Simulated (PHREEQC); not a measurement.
Part of a PHREEQC output (ion-association model, wateq4f.dat) (species under 1e-09 mol/kgw left out):

```
Initial solution 1.

-----------------------------Solution composition------------------------------

	Elements           Molality       Moles

	Cl                2.407e-01   2.407e-01
	K                 6.900e-04   6.900e-04
	Na                1.420e-04   1.420e-04
	Si                7.100e-05   7.100e-05
	Sr                1.200e-01   1.200e-01

----------------------------Description of solution----------------------------

                                       pH  =   9.760      Charge balance
                                       pe  =   4.000
                        Activity of water  =   0.994
                 Ionic strength (mol/kgw)  =   3.608e-01
                       Mass of water (kg)  =   1.000e+00
                 Total alkalinity (eq/kg)  =   1.420e-04
                       Temperature (°C)  =  25.00
                  Electrical balance (eq)  =  -1.580e-12
 Percent error, 100*(Cat-|An|)/(Cat+|An|)  =  -0.00
                               Iterations  =   5
                                  Total H  = 1.110128e+02
                                  Total O  = 5.550660e+01

----------------------------Distribution of species----------------------------

                                               Log       Log       Log    mole V
   Species          Molality    Activity  Molality  Activity     Gamma  cm³/mol

   OH-             8.699e-05   5.732e-05    -4.061    -4.242    -0.181     (0)
   H2O             5.551e+01   9.939e-01     1.744    -0.003     0.000     18.07
Cl            2.407e-01
   Cl-             2.407e-01   1.606e-01    -0.619    -0.794    -0.176     (0)
K             6.900e-04
   K+              6.900e-04   4.603e-04    -3.161    -3.337    -0.176     (0)
Na            1.420e-04
   Na+             1.420e-04   1.019e-04    -3.848    -3.992    -0.144     (0)
Si            7.100e-05
   H3SiO4-         4.101e-05   2.765e-05    -4.387    -4.558    -0.171     (0)
   H4SiO4          2.995e-05   3.255e-05    -4.524    -4.488     0.036     (0)
   H2SiO4-2        4.247e-08   1.083e-08    -7.372    -7.965    -0.593     (0)
Sr            1.200e-01
   Sr+2            1.200e-01   3.322e-02    -0.921    -1.479    -0.558     (0)
   SrOH+           1.392e-05   9.756e-06    -4.857    -5.011    -0.154     (0)

------------------------------Saturation indices-------------------------------

  Phase               SI** log IAP   log K(298 K,   1 atm)

  Chalcedony       -0.93     -4.48   -3.55  SiO2
  Cristobalite     -0.90     -4.48   -3.59  SiO2
  H2(g)           -27.52    -30.67   -3.15  H2
  H2O(g)           -1.51     -0.00    1.51  H2O
  Halite           -6.37     -4.79    1.58  NaCl
  O2(g)           -28.15    -31.04   -2.89  O2
  Quartz           -0.50     -4.48   -3.98  SiO2
  Silicagel        -1.46     -4.48   -3.02  SiO2
  SiO2(a)          -1.77     -4.48   -2.71  SiO2

**For a gas, SI = log10(fugacity). Fugacity = pressure * phi / 1 atm.
  For ideal gases, phi = 1.
```

Problem. What share of the Si does its main species hold, and what mean charge does dissolved Si carry?

Solution. H3SiO4- holds 58 % of the Si; over all its species the charge per Si is -0.58.

No solid was allowed to form. Complexes and solids missing from the database can't appear. Rows of some solids may be left out of the saturation table. The pe isn't typed and stays at its default of 4, so the indices of metals, sulfur and redox gases mean little.
